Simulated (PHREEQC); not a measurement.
Consider water at 35 °C and 100 atm with 14 mmol/kgw FeCl3, 110 mmol/kgw CaCl2, 0.79 mmol/kgw HCl and 4 mmol/kgw NaCl. Closed to the air; pH follows from the charge balance.

Computed with PHREEQC (ion-association model, phreeqc.dat).

**Question.** Give the saturation index SI = log(IAP/K) of Goethite (FeOOH), Halite (NaCl), Hematite (Fe2O3), before anything precipitates. Which could form?

**Answer.** Goethite +4.77; Halite -4.90; Hematite +11.58. Supersaturated: Goethite, Hematite. (pH 2.37.)

Under pressure, the constants of complexes without a molar volume in the database are unreliable.
